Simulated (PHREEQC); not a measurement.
Part of a PHREEQC output (ion-association model, phreeqc.dat) (species under 1e-09 mol/kgw left out):

```
Initial solution 1.

-----------------------------Solution composition------------------------------

	Elements           Molality       Moles

	F                 1.276e-01   1.276e-01
	N(-3)             5.000e-03   5.000e-03
	Na                1.100e-01   1.100e-01
	S(6)              4.600e-02   4.600e-02
	Si                2.500e-03   2.500e-03

----------------------------Description of solution----------------------------

                                       pH  =   2.444      Charge balance
                                       pe  =   4.000
    Specific Conductance (µS/cm,  25°C)  = 10559
                        Density (g/cm³)  =   1.00457
                               Volume (L)  =   1.00504
                        Activity of water  =   0.995
                 Ionic strength (mol/kgw)  =   1.493e-01
                       Mass of water (kg)  =   1.000e+00
                 Total alkalinity (eq/kg)  =  -1.046e-01
                       Temperature (°C)  =  25.00
                  Electrical balance (eq)  =   5.031e-17
 Percent error, 100*(Cat-|An|)/(Cat+|An|)  =   0.00
                               Iterations  =  11
                                  Total H  = 1.111270e+02
                                  Total O  = 5.569022e+01

----------------------------Distribution of species----------------------------

                                               Log       Log       Log    mole V
   Species          Molality    Activity  Molality  Activity     Gamma  cm³/mol

   H+              4.444e-03   3.595e-03    -2.352    -2.444    -0.092      0.00
   H2O             5.551e+01   9.955e-01     1.744    -0.002     0.000     18.07
F             1.276e-01
   HF              7.878e-02   8.154e-02    -1.104    -1.089     0.015     12.50
   F-              2.070e-02   1.512e-02    -1.684    -1.820    -0.136     -0.98
   HF2-            6.226e-03   4.731e-03    -2.206    -2.325    -0.119     22.40
   SiF6-2          2.500e-03   8.235e-04    -2.602    -3.084    -0.482     43.91
   NaF             6.640e-04   6.872e-04    -3.178    -3.163     0.015      7.26
N(-3)         5.000e-03
   NH4+            4.407e-03   3.123e-03    -2.356    -2.505    -0.150     18.22
   NH4SO4-         5.928e-04   4.504e-04    -3.227    -3.346    -0.119     38.31
Na            1.100e-01
   Na+             1.035e-01   7.898e-02    -0.985    -1.103    -0.118     -1.01
   NaSO4-          5.800e-03   4.431e-03    -2.237    -2.353    -0.117     16.98
   NaF             6.640e-04   6.872e-04    -3.178    -3.163     0.015      7.26
S(6)          4.600e-02
   SO4-2           3.446e-02   1.119e-02    -1.463    -1.951    -0.488     15.85
   NaSO4-          5.800e-03   4.431e-03    -2.237    -2.353    -0.117     16.98
   HSO4-           5.151e-03   3.913e-03    -2.288    -2.407    -0.119     40.60
   NH4SO4-         5.928e-04   4.504e-04    -3.227    -3.346    -0.119     38.31
Si            2.500e-03
   SiF6-2          2.500e-03   8.235e-04    -2.602    -3.084    -0.482     43.91

------------------------------Saturation indices-------------------------------

  Phase               SI** log IAP   log K(298 K,   1 atm)

  Chalcedony       -9.02    -12.57   -3.55  SiO2
  H2(g)           -12.94    -16.04   -3.10  H2
  H2O(g)           -1.50     -0.00    1.50  H2O
  NH3(g)          -11.10     -9.31    1.80  NH3
  O2(g)           -57.41    -60.31   -2.89  O2
  Quartz           -8.59    -12.57   -3.98  SiO2
  SiO2(a)          -9.86    -12.57   -2.71  SiO2

**For a gas, SI = log10(fugacity). Fugacity = pressure * phi / 1 atm.
  For ideal gases, phi = 1.
```

Question: What share of the S does its main species hold, and what mean charge does dissolved S carry?

Answer: SO4-2 holds 75 % of the S; over all its species the charge per S is -1.75.

No solid was allowed to form. SiF6-2 is the database's only silicon fluoride. Rows of some solids may be left out of the saturation table. The pe isn't typed and stays at its default of 4, so the indices of metals, sulfur and redox gases mean little. The printed conductance leaves out ions that have no diffusion coefficient in the database.
